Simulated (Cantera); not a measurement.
Cantera run:

```python
import numpy as np
import cantera as ct

gas_names = [...]  # 123 gases of nasa_gas.yaml made of C, H, O, Si
cond_names = """
    C(gr) C6H6(L) C7H8(L) C8H18(L),n-octa H2O(s) H2O(L) Si(cr) Si(L) SiC(b) SiO2(Lqz) SiO2(hqz) SiO2(L)
""".split()


# ... load() reads the species with a 1 bar reference pressure and builds the phases ...
atoms = {
    'TEOS': {'Si': 1, 'C': 8, 'H': 20, 'O': 4},
    'CO2': {'C': 1, 'O': 2},
}
top_T = {'C(gr)': 4500, 'SiC(b)': 3050}  # K; cautious upper limits of use, not melting points


# ... equilibrate(T, P, feed) seeds the gas with the atoms and calls Mixture.equilibrate('TP', solver="vcs", rtol=1e-11, max_steps=5000) ...
results = []
feed = {'TEOS': 1, 'CO2': 0.15}  # mol
for P in [5, 26, 140, 710, 3700, 19000, 100000]:
    for T in [1075, 1100, 1125, 1150, 1175, 1200, 1225, 1250, 1275, 1300]:
        mix = equilibrate(T, P, feed)
        results.append((T, P, feed, dict(zip(mix.species_names, mix.species_moles))))

for T, P, feed, n in results:
    print(f"{T:7g} {P:10.4g}  " + (" + ".join(c for c in cond_names if n.get(c, 0) > 1e-12) or "gas only"))
```

It prints:

```
   1075          5  C(gr) + SiO2(hqz)
   1100          5  C(gr) + SiO2(hqz)
   1125          5  C(gr) + SiO2(hqz)
   1150          5  C(gr) + SiC(b) + SiO2(hqz)
   1175          5  C(gr) + SiC(b)
   1200          5  C(gr) + SiC(b)
   1225          5  C(gr) + SiC(b)
   1250          5  C(gr) + SiC(b)
   1275          5  C(gr) + SiC(b)
   1300          5  C(gr) + SiC(b)
   1075         26  C(gr) + SiO2(hqz)
   1100         26  C(gr) + SiO2(hqz)
   1125         26  C(gr) + SiO2(hqz)
   1150         26  C(gr) + SiO2(hqz)
   1175         26  C(gr) + SiO2(hqz)
   1200         26  C(gr) + SiC(b) + SiO2(hqz)
   1225         26  C(gr) + SiC(b)
   1250         26  C(gr) + SiC(b)
   1275         26  C(gr) + SiC(b)
   1300         26  C(gr) + SiC(b)
   1075        140  C(gr) + SiO2(hqz)
   1100        140  C(gr) + SiO2(hqz)
   1125        140  C(gr) + SiO2(hqz)
   1150        140  C(gr) + SiO2(hqz)
   1175        140  C(gr) + SiO2(hqz)
   1200        140  C(gr) + SiO2(hqz)
   1225        140  C(gr) + SiO2(hqz)
   1250        140  C(gr) + SiO2(hqz)
   1275        140  C(gr) + SiC(b) + SiO2(hqz)
   1300        140  C(gr) + SiC(b)
   1075        710  C(gr) + SiO2(hqz)
   1100        710  C(gr) + SiO2(hqz)
   1125        710  C(gr) + SiO2(hqz)
   1150        710  C(gr) + SiO2(hqz)
   1175        710  C(gr) + SiO2(hqz)
   1200        710  C(gr) + SiO2(hqz)
   1225        710  C(gr) + SiO2(hqz)
   1250        710  C(gr) + SiO2(hqz)
   1275        710  C(gr) + SiO2(hqz)
   1300        710  C(gr) + SiO2(hqz)
   1075       3700  C(gr) + SiO2(hqz)
   1100       3700  C(gr) + SiO2(hqz)
   1125       3700  C(gr) + SiO2(hqz)
   1150       3700  C(gr) + SiO2(hqz)
   1175       3700  C(gr) + SiO2(hqz)
   1200       3700  C(gr) + SiO2(hqz)
   1225       3700  C(gr) + SiO2(hqz)
   1250       3700  C(gr) + SiO2(hqz)
   1275       3700  C(gr) + SiO2(hqz)
   1300       3700  C(gr) + SiO2(hqz)
   1075    1.9e+04  C(gr) + SiO2(hqz)
   1100    1.9e+04  C(gr) + SiO2(hqz)
   1125    1.9e+04  C(gr) + SiO2(hqz)
   1150    1.9e+04  C(gr) + SiO2(hqz)
   1175    1.9e+04  C(gr) + SiO2(hqz)
   1200    1.9e+04  C(gr) + SiO2(hqz)
   1225    1.9e+04  C(gr) + SiO2(hqz)
   1250    1.9e+04  C(gr) + SiO2(hqz)
   1275    1.9e+04  C(gr) + SiO2(hqz)
   1300    1.9e+04  C(gr) + SiO2(hqz)
   1075      1e+05  C(gr) + SiO2(hqz)
   1100      1e+05  C(gr) + SiO2(hqz)
   1125      1e+05  C(gr) + SiO2(hqz)
   1150      1e+05  C(gr) + SiO2(hqz)
   1175      1e+05  C(gr) + SiO2(hqz)
   1200      1e+05  C(gr) + SiO2(hqz)
   1225      1e+05  C(gr) + SiO2(hqz)
   1250      1e+05  C(gr) + SiO2(hqz)
   1275      1e+05  C(gr) + SiO2(hqz)
   1300      1e+05  C(gr) + SiO2(hqz)
```

Cantera equilibrium calculation (NASA polynomials, part measured and part estimated; ideal gas, pure solids and liquids). The feed counts by its element totals alone. Mutual solubility and eutectic melting of coexisting phases are not modelled. The tables hold silica as quartz up to 1696 K and as liquid above; real silica turns to tridymite and cristobalite and melts near 1996 K.
